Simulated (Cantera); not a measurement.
What does this Cantera script print?

```python
import numpy as np
import cantera as ct

gas = ct.Solution("gri30.yaml")
gas.TPX = 650, 500000, {'CH4': 1, 'O2': 2.63, 'N2': 9.89}
inlet = ct.Reservoir(gas, clone=True)
gas.equilibrate("HP")  # start burning
reactor = ct.IdealGasConstPressureReactor(gas, energy="on", clone=False)
exhaust = ct.Reservoir(gas, clone=True)
tau = [0.035, 0.015, 0.0061, 0.0025, 0.0011, 0.00044, 0.00018, 7.6e-05, 3.1e-05, 1.3e-05, 5.4e-06][0]
for a, b in ((inlet, reactor), (reactor, exhaust)):
    ct.MassFlowController(a, b, mdot=lambda t: reactor.mass / tau)
net = ct.ReactorNet([reactor])
show = ['CH4', 'O2', 'H2O2', 'C2H', 'CH2CO', 'NO', 'O']

rows = []
print(f"{'tau/s':>10s}{'T/K':>9s}" + "".join(f"{s:>11s}" for s in show))
for tau in [0.035, 0.015, 0.0061, 0.0025, 0.0011, 0.00044, 0.00018, 7.6e-05, 3.1e-05, 1.3e-05, 5.4e-06]:
    net.initial_time = 0.0
    net.advance(30 * tau)
    before = gas.X
    net.advance(40 * tau)
    drift = np.max(np.abs(gas.X - before) / (gas.X + 1e-9))
    rows.append([gas.T, *gas[show].X, drift])
    print(f"{tau:10.3e}{gas.T:9.1f}" + "".join(f"{x:11.3e}" for x in gas[show].X))
```

It prints:

```
     tau/s      T/K        CH4         O2       H2O2        C2H      CH2CO         NO          O
 3.500e-02   2194.1  2.561e-06  4.582e-02  2.391e-07  5.654e-13  1.711e-10  1.175e-03  2.698e-04
 1.500e-02   2193.3  5.663e-06  4.615e-02  2.463e-07  2.687e-12  5.115e-10  6.347e-04  2.940e-04
 6.100e-03   2189.4  1.258e-05  4.644e-02  2.616e-07  1.235e-11  1.803e-09  3.379e-04  3.473e-04
 2.500e-03   2180.5  2.596e-05  4.681e-02  2.935e-07  4.574e-11  6.378e-09  2.001e-04  4.581e-04
 1.100e-03   2165.6  4.787e-05  4.738e-02  3.486e-07  1.252e-10  1.921e-08  1.365e-04  6.484e-04
 4.400e-04   2138.1  9.220e-05  4.847e-02  4.512e-07  3.239e-10  6.006e-08  9.480e-05  1.008e-03
 1.800e-04   2096.2  1.777e-04  5.034e-02  6.046e-07  7.420e-10  1.719e-07  6.678e-05  1.534e-03
 7.600e-05   2036.8  3.580e-04  5.341e-02  8.199e-07  1.645e-09  4.872e-07  4.570e-05  2.143e-03
 3.100e-05   1943.2  9.020e-04  5.969e-02  1.171e-06  4.443e-09  1.903e-06  2.564e-05  2.475e-03
 1.300e-05    650.0  7.396e-02  1.945e-01  1.473e-19  3.869e-42  4.607e-19  7.819e-20  2.434e-23
 5.400e-06    650.0  7.396e-02  1.945e-01  1.361e-22  1.501e-45  1.796e-22  3.048e-23  6.807e-24
```

Computed with Cantera and GRI-Mech 3.0 (53 species, 325 reactions).
